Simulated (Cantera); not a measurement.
# Reactions in the system C-Cl-Fe

Standard-state values (1 bar) from the NASA 1993 polynomials, evaluated with Cantera. Values are per mole of reaction as written; species without (g) are pure solids or liquids, kept so even where they would boil at 1 bar.

3 CCl₄(g) + 4 Fe = 4 FeCl₃ + 3 C

```tsv
T (K)	ΔH° (kJ)	ΔS° (J/K)	ΔG° (kJ)	log10 K	condensed phases
300	-1310.1	-452.7	-1174.3	204.47	Fe(α), FeCl₃(s), C(graphite)
625	-1105.0	-84.5	-1052.2	87.94	Fe(α), FeCl₃(l), C(graphite)
675	-1097.3	-72.6	-1048.3	81.12	Fe(α), FeCl₃(l), C(graphite)
725	-1089.9	-62.0	-1045.0	75.28	Fe(α), FeCl₃(l), C(graphite)
775	-1082.7	-52.3	-1042.1	70.24	Fe(α), FeCl₃(l), C(graphite)
825	-1075.8	-43.7	-1039.7	65.83	Fe(α), FeCl₃(l), C(graphite)
875	-1069.4	-36.2	-1037.7	61.95	Fe(α), FeCl₃(l), C(graphite)
```
